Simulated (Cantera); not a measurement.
An adiabatic, constant-volume homogeneous reactor starts with CH4 : O2 : N2 = 1 : 3.39 : 12.7 (molar parts), equivalence ratio 0.59, at 1800 K and 1050 Torr. Integrator tolerance rtol = 1e-08.

Cantera simulation using GRI-Mech 3.0 (53 species, 325 reactions); the numbers are that mechanism's predictions, not measurements.

Task: What does this change do: constant pressure in place of constant volume?

Result: 
```tsv
quantity	before	after
time of steepest temperature rise	77.1 µs	80.6 µs
temperature at 0.200 s	2814 K	2681 K
equilibrium temperature	2814 K	2681 K
x(CH4) at 0.200 s	<1e-12 (gas-phase equilibrium <1e-12)	<1e-12 (gas-phase equilibrium <1e-12)
x(O2) at 0.200 s	0.0706 (gas-phase equilibrium 0.0706)	0.0722 (gas-phase equilibrium 0.0722)
x(HO2) at 0.200 s	1.56e-5 (gas-phase equilibrium 1.56e-5)	1.08e-5 (gas-phase equilibrium 1.08e-5)
x(H2O2) at 0.200 s	4.91e-7 (gas-phase equilibrium 4.91e-7)	3.24e-7 (gas-phase equilibrium 3.24e-7)
x(HCO) at 0.200 s	1.50e-8 (gas-phase equilibrium 1.50e-8)	5.80e-9 (gas-phase equilibrium 5.80e-9)
x(CH2O) at 0.200 s	8.32e-11 (gas-phase equilibrium 8.32e-11)	3.06e-11 (gas-phase equilibrium 3.06e-11)
```

Task: What does this change do: N2 12.7 to 23 parts?

Result: 
```csv
quantity,before,after
time of steepest temperature rise,77.1 µs,0.111 ms
temperature at 0.200 s,2814 K,2588 K
equilibrium temperature,2814 K,2588 K
x(CH4) at 0.200 s,<1e-12 (gas-phase equilibrium <1e-12),<1e-12 (gas-phase equilibrium <1e-12)
x(O2) at 0.200 s,0.0706 (gas-phase equilibrium 0.0706),0.0444 (gas-phase equilibrium 0.0444)
x(HO2) at 0.200 s,1.56e-5 (gas-phase equilibrium 1.56e-5),5.37e-6 (gas-phase equilibrium 5.37e-6)
x(H2O2) at 0.200 s,4.91e-7 (gas-phase equilibrium 4.91e-7),1.66e-7 (gas-phase equilibrium 1.66e-7)
x(HCO) at 0.200 s,1.50e-8 (gas-phase equilibrium 1.50e-8),1.71e-9 (gas-phase equilibrium 1.71e-9)
x(CH2O) at 0.200 s,8.32e-11 (gas-phase equilibrium 8.32e-11),9.41e-12 (gas-phase equilibrium 9.41e-12)
```
